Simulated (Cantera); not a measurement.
Input: 1 mol CH3Cl, 0.025 mol Si, equilibrated at 2873.15 K and 100 Torr.

Equilibrium computed with Cantera from the NASA thermochemical tables; the gas is ideal and each condensed phase is pure. Candidate condensed phases: C, C6H6, C7H8, C8H18, Si, SiC; 109 gas species. The tables' values for SiCl, SiCl3 are old estimates; treat these amounts as uncertain. Gases not in the tables: Si2H6 and higher silanes. Rates play no part.

Base state: H2 0.376, HCl 0.317, H 0.177, Cl 0.102, C2H2 (acetylene) 0.0159, Si 0.00387, SiCl2 0.00289, SiC2 0.00253 (mole fractions); condensed: C(graphite).

**Question.** What changes in the equilibrium state with this change: Si from 0.025 to 0.25 mol?

**Answer.** 
```csv
species,before,after
H2,0.376,0.363
HCl,0.317,0.262
H,0.177,0.174
Si,0.00387,0.0383
SiC2,0.00253,0.0250
SiCl2,0.00289,0.0203
Cl,0.102,0.0860
C2H2 (acetylene),0.0159,0.0154
Si2,1.59e-6,0.000156
Si2C,2.36e-5,0.00232
SiC,9.13e-6,9.04e-5
SiH,0.000139,0.00136
SiH2,1.18e-5,0.000113
"C(graphite), mol",0.900,0.777
```

**Question.** What changes in the equilibrium state with this change: CH3Cl replaced by CHF3?

**Answer.** 
| species | before | after |
|---|---|---|
| HF | 0 | 0.410 |
| F | 0 | 0.352 |
| CF2 | 0 | 0.191 |
| H2 | 0.376 | 2.67e-6 |
| HCl | 0.317 | 0 |
| Cl | 0.102 | 0 |
| CF | 0 | 0.0309 |
| C2H2 (acetylene) | 0.0159 | 1.13e-7 |
| H | 0.177 | 0.000471 |
| SiF4 | 0 | 0.00984 |
| Si | 0.00387 | <1e-9 |
| SiCl2 | 0.00289 | 0 |
| CF3 | 0 | 0.00256 |
| SiC2 | 0.00253 | <1e-9 |
| CF4 | 0 | 0.00188 |
| C(graphite), mol | 0.900 | 0.443 |
The tables' values for SiF3 are old estimates; treat these amounts as uncertain. Gases not in the tables: C2F6 and larger saturated fluorocarbons.

**Question.** What changes in the equilibrium state with this change: temperature from 2873.15 K to 2150 K?

**Answer.** 
```tsv
species	before	after
H2	0.376	0.507
HCl	0.317	0.466
SiCl2	0.00289	0.0119
H	0.177	0.00822
Cl	0.102	0.00553
C2H2 (acetylene)	0.0159	0.000982
C3	0.000569	6.42e-9
C2	5.64e-5	<1e-9
C	0.000108	4.61e-9
CH	1.35e-5	3.83e-9
C2H	0.00106	4.78e-7
C(graphite), mol	0.900	0.996
```
The tables' values for SiCl3, SiCl are old estimates; treat these amounts as uncertain.
